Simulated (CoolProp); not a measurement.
A single-stage vapour-compression cycle with the fluid: evaporating at 269.15 K (dew point), condensing at 290.15 K (bubble point), superheat 2 K, subcooling 0 K, compressor efficiency 0.6, no pressure losses. The same conditions are run with several fluids, on thermodynamics alone (safety and materials aside).

Values from CoolProp's reference Helmholtz-energy equation of state of each fluid (R134a: Tillner-Roth 1994; CH2F2 (R32): Tillner-Roth 1997; CHF3 (R23): Penoncello 2003; R1234yf: Lemmon 2022; cyclopentane: Gedanitz 2015; R365MFC: Lemmon 2016).

**Question.** Rank R134a, CH2F2 (R32), CHF3 (R23), R1234yf, cyclopentane, R365MFC by cooling COP, highest first.

**Answer.** cyclopentane (7.29), R365MFC (7.11), R134a (6.97), R1234yf (6.84), CH2F2 (R32) (6.80), CHF3 (R23) (5.18)

```json
[
 {"fluid": "R134a", "pressure ratio": "2.06", "discharge temperature (K)": "305.6", "refrigerating effect (kJ/kg)": "175", "volumetric capacity (kJ/m³)": "2170"},
 {"fluid": "CH2F2 (R32)", "pressure ratio": "1.90", "discharge temperature (K)": "324.0", "refrigerating effect (kJ/kg)": "286", "volumetric capacity (kJ/m³)": "5480"},
 {"fluid": "CHF3 (R23)", "pressure ratio": "1.73", "discharge temperature (K)": "309.5", "refrigerating effect (kJ/kg)": "108", "volumetric capacity (kJ/m³)": "10800"},
 {"fluid": "R1234yf", "pressure ratio": "1.97", "discharge temperature (K)": "299.0", "refrigerating effect (kJ/kg)": "140", "volumetric capacity (kJ/m³)": "2140"},
 {"fluid": "cyclopentane", "pressure ratio": "2.62", "discharge temperature (K)": "317.6", "refrigerating effect (kJ/kg)": "392", "volumetric capacity (kJ/m³)": "144"},
 {"fluid": "R365MFC", "pressure ratio": "2.70", "discharge temperature (K)": "298.5", "refrigerating effect (kJ/kg)": "182", "volumetric capacity (kJ/m³)": "182"}
]
```
